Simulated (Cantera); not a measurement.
Predominance diagram of Fe at 1750 K against the partial pressures of O₂ and S₂ (log10, bar). Source: NASA polynomial tables (part measured, part estimated), evaluated in Cantera. Candidates: Fe(δ), FeO(l), FeS(l), Fe₂O₃(s), Fe₃O₄(s). Only these pure phases compete in this equilibrium. FeO, FeS: taken at fixed stoichiometry.

```
log p(S₂) \ log p(O₂)
        columns: -15, -14.2, -13.5, -12.8, -12, -11.2, -10.5, -9.8, -9, -8.2, -7.5, -6.8, -6, -5.2, -4.5, -3.8, -3, -2.2, -1.5, -0.8, 0
      0  A A A A A A A A A A A A B C C C C C C C C
   -0.6  A A A A A A A A A A A A B C C C C C C C C
   -1.2  A A A A A A A A A A A B B C C C C C C C C
   -1.8  A A A A A A A A A A B B B B C C C C C C C
   -2.5  A A A A A A A A A B B B B B C C C C C C C
   -3.1  A A A A A A A A B B B B B B D C C C C C C
   -3.7  E E E E E E E E B B B B B B D C C C C C C
   -4.3  E E E E E E E E B B B B B B D C C C C C C
   -4.9  E E E E E E E E B B B B B B D D C C C C C
   -5.5  E E E E E E E E B B B B B B D D C C C C C
   -6.2  E E E E E E E E B B B B B B D D D C C C C
   -6.8  E E E E E E E E B B B B B B D D D C C C C
   -7.4  E E E E E E E E B B B B B B D D D C C C C
     -8  E E E E E E E E B B B B B B D D D D C C C
```

A: FeS(l); B: FeO(l); C: out of reach (another gas would pass 10 bar, or a non-metal would condense); D: Fe₃O₄(s); E: Fe(δ).
